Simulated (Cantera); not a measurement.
Input: 1 mol SiC, 4.8 mol CO2, 760 mol N2, at 10000 Pa.

Cantera equilibrium calculation (NASA polynomials, part measured and part estimated; ideal gas, pure solids and liquids). Candidate condensed phases: C, Si, SiC, SiO2, Si2N2O, Si3N4; 34 gas species. The tables hold silica as quartz up to 1696 K and as liquid above; real silica turns to tridymite and cristobalite and melts near 1996 K. Rates play no part.

Question: Which condensed phases are stable at each of these points (T (K)): 1275, 1350, 1425, 1500, 1575, 1650, 1725, 1800, 1875, 1950, 2025, 2100?

Answer: 
| T (K) | condensed phases | Si condensed (%) |
|---|---|---|
| 1275 | SiO2(β-quartz) | 100.0 |
| 1350 | SiO2(β-quartz) | 100.0 |
| 1425 | SiO2(β-quartz) | 100.0 |
| 1500 | SiO2(β-quartz) | 100.0 |
| 1575 | SiO2(β-quartz) | 100.0 |
| 1650 | SiO2(β-quartz) | 100.0 |
| 1725 | SiO2(condensed) | 99.8 |
| 1800 | SiO2(condensed) | 99.0 |
| 1875 | SiO2(condensed) | 96.4 |
| 1950 | SiO2(condensed) | 88.3 |
| 2025 | SiO2(l) | 68.1 |
| 2100 | SiO2(l) | 25.9 |

From 1275 K to 1650 K the condensed part is SiO2(β-quartz). From 1725 K to 1950 K the condensed part is SiO2(condensed). From 2025 K to 2100 K the condensed part is SiO2(l).
